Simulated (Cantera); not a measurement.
What does this Cantera script print?

```python
import numpy as np
import cantera as ct

gas_names = """
    O2 TiO B2O3
""".split()
cond_names = """
    Ti(a) Ti(b) Ti(L) V(cr) V(L) V2O5(s) V2O5(L) Nb(cr) Nb(L) NbO(s) NbO(L) B(b) B(L) Nb2O5(s) Nb2O5(L)
    Fe(a) Fe(c) Fe(d) Fe(L) FeO(s) FeO(L)
""".split()


# ... load() reads the species with a 1 bar reference pressure and builds the phases ...
species = {s.name: s for s in load("nasa_gas.yaml", gas_names) + load("nasa_condensed.yaml", cond_names)}
# Each term lists the table entries of one substance; the one whose range holds T is used.
reactions = {
    '2 Ti + O2(g) = 2 TiO(g)':
        [(-2, ['Ti(a)', 'Ti(b)', 'Ti(L)']), (-1, ['O2']), (2, ['TiO'])],
    '0.8 V + O2(g) = 0.4 V2O5':
        [(-0.8, ['V(cr)', 'V(L)']), (-1, ['O2']), (0.4, ['V2O5(s)', 'V2O5(L)'])],
    '2 Nb + O2(g) = 2 NbO':
        [(-2, ['Nb(cr)', 'Nb(L)']), (-1, ['O2']), (2, ['NbO(s)', 'NbO(L)'])],
    '1.333 B + O2(g) = 0.6667 B2O3(g)':
        [(-1.3333333333333333, ['B(b)', 'B(L)']), (-1, ['O2']), (0.6666666666666666, ['B2O3'])],
    '0.8 Nb + O2(g) = 0.4 Nb2O5':
        [(-0.8, ['Nb(cr)', 'Nb(L)']), (-1, ['O2']), (0.4, ['Nb2O5(s)', 'Nb2O5(L)'])],
    '2 Fe + O2(g) = 2 FeO':
        [(-2, ['Fe(a)', 'Fe(c)', 'Fe(d)', 'Fe(L)']), (-1, ['O2']), (2, ['FeO(s)', 'FeO(L)'])],
}


def pick(names, T):
    return next(species[n] for n in names if species[n].thermo.min_temp <= T <= species[n].thermo.max_temp)


results = []
for label, terms in reactions.items():
    print(label)
    print("     T/K   dH/kJ  dS/(J/K)   dG/kJ   log10 K")
    for T in [1150, 1250, 1350, 1450, 1550, 1650, 1750, 1850, 1950]:
        used = [(nu, pick(names, T)) for nu, names in terms]
        dH = sum(nu * s.thermo.h(T) for nu, s in used) / 1e6
        dS = sum(nu * s.thermo.s(T) for nu, s in used) / 1e3
        dG = dH - T * dS / 1e3
        logK = -dG * 1e6 / (ct.gas_constant * T * np.log(10))
        results.append((label, T, dH, dS, dG, logK, [s.name for _, s in used]))
        print(f"{T:8g} {dH:8.1f} {dS:8.1f} {dG:8.1f} {logK:8.2f}")
```

It prints:

```
2 Ti + O2(g) = 2 TiO(g)
     T/K   dH/kJ  dS/(J/K)   dG/kJ   log10 K
    1150     90.9    174.8   -110.1     5.00
    1250     81.5    166.6   -126.8     5.30
    1350     79.5    165.1   -143.4     5.55
    1450     77.3    163.5   -159.9     5.76
    1550     74.7    161.8   -176.1     5.94
    1650     71.8    160.0   -192.2     6.09
    1750     68.5    158.1   -208.1     6.21
    1850     64.9    156.1   -223.8     6.32
    1950     31.7    139.0   -239.3     6.41
0.8 V + O2(g) = 0.4 V2O5
     T/K   dH/kJ  dS/(J/K)   dG/kJ   log10 K
    1150   -583.1   -132.5   -430.8    19.57
    1250   -581.6   -131.2   -417.6    17.45
    1350   -580.2   -130.1   -404.5    15.65
    1450   -578.8   -129.2   -391.6    14.11
    1550   -577.7   -128.4   -378.7    12.76
    1650   -576.6   -127.7   -365.9    11.58
    1750   -575.6   -127.1   -353.2    10.54
    1850   -574.8   -126.6   -340.5     9.61
    1950   -574.1   -126.3   -327.8     8.78
2 Nb + O2(g) = 2 NbO
     T/K   dH/kJ  dS/(J/K)   dG/kJ   log10 K
    1150   -830.8   -173.7   -631.0    28.66
    1250   -829.4   -172.6   -613.7    25.65
    1350   -828.0   -171.5   -596.5    23.08
    1450   -826.5   -170.4   -579.4    20.87
    1550   -824.9   -169.4   -562.4    18.95
    1650   -823.3   -168.4   -545.6    17.27
    1750   -821.7   -167.4   -528.8    15.78
    1850   -820.1   -166.5   -512.1    14.46
    1950   -818.4   -165.6   -495.5    13.27
1.333 B + O2(g) = 0.6667 B2O3(g)
     T/K   dH/kJ  dS/(J/K)   dG/kJ   log10 K
    1150   -560.1    -27.4   -528.6    24.01
    1250   -560.6    -27.8   -525.8    21.97
    1350   -561.1    -28.2   -523.0    20.24
    1450   -561.6    -28.6   -520.2    18.74
    1550   -562.1    -28.9   -517.3    17.43
    1650   -562.7    -29.3   -514.4    16.28
    1750   -563.4    -29.7   -511.4    15.27
    1850   -564.0    -30.0   -508.5    14.36
    1950   -564.7    -30.4   -505.4    13.54
0.8 Nb + O2(g) = 0.4 Nb2O5
     T/K   dH/kJ  dS/(J/K)   dG/kJ   log10 K
    1150   -750.4   -165.8   -559.8    25.43
    1250   -749.1   -164.7   -543.3    22.70
    1350   -747.8   -163.7   -526.8    20.38
    1450   -746.6   -162.8   -510.5    18.39
    1550   -745.4   -162.0   -494.3    16.66
    1650   -744.2   -161.3   -478.1    15.14
    1750   -743.1   -160.6   -462.0    13.79
    1850   -698.8   -135.8   -447.5    12.64
    1950   -695.5   -134.1   -434.0    11.63
2 Fe + O2(g) = 2 FeO
     T/K   dH/kJ  dS/(J/K)   dG/kJ   log10 K
    1150   -541.8   -127.8   -394.8    17.93
    1250   -542.0   -128.0   -382.0    15.96
    1350   -540.1   -126.5   -369.3    14.29
    1450   -538.3   -125.3   -356.7    12.85
    1550   -536.6   -124.1   -344.2    11.60
    1650   -534.9   -123.1   -331.9    10.51
    1750   -486.7    -93.9   -322.4     9.62
    1850   -513.2   -108.5   -312.5     8.82
    1950   -512.5   -108.1   -301.6     8.08
```

Source: NASA polynomial tables (part measured, part estimated), evaluated in Cantera. FeO, NbO: taken at fixed stoichiometry. Condensed species are held in their standard states even where they would react or evaporate.
